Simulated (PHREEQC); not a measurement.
A solution holds 2.4 mmol/kgw Pb(NO3)2, 1.8 mmol/kgw ZnCl2, 0.096 mmol/kgw NaH2PO4 and 180 mmol/kgw Na2SO4, at 29 °C. Closed to the air; pH follows from the charge balance.

The numbers come from PHREEQC with the ion-association model, wateq4f.dat.

```yaml
pH: 5.70
ionic_strength: 0.448 mol/kgw
activity_of_water: 0.991
```

| species | molality | activity | log γ |
|---|---|---|---|
| Na+ | 0.315 | 0.223 | -0.149 |
| SO4-2 | 0.130 | 0.0276 | -0.672 |
| NaSO4- | 0.0454 | 0.0317 | -0.157 |
| NO3- | 0.00479 | 0.00298 | -0.207 |
| Cl- | 0.00359 | 0.00233 | -0.187 |
| PbSO4 | 0.00131 | 0.00145 | 0.045 |
| Pb(SO4)2-2 | 0.000742 | 0.000210 | -0.548 |
| ZnSO4 | 0.000719 | 0.000797 | 0.045 |
| Zn(SO4)2-2 | 0.000612 | 0.000173 | -0.548 |
| Zn+2 | 0.000467 | 0.000120 | -0.592 |
| Pb+2 | 0.000330 | 9.35e-5 | -0.548 |
| H2PO4- | 8.61e-5 | 6.00e-5 | -0.157 |
| PbCl+ | 1.31e-5 | 9.56e-6 | -0.137 |
| HSO4- | 8.66e-6 | 5.82e-6 | -0.173 |
| HPO4-2 | 8.65e-6 | 1.92e-6 | -0.654 |
| PbNO3+ | 5.64e-6 | 4.12e-6 | -0.137 |

Precipitation was switched off in this run. Examples of supersaturated solids here: Clpyromorphite, Hxypyromorphite. Others may be too. Complexes and solids missing from the database can't appear. H3PO4, which wateq4f.dat lacks, is added to it with the constant of phreeqc.dat. The database has no phosphate complexes of Pb, Zn.
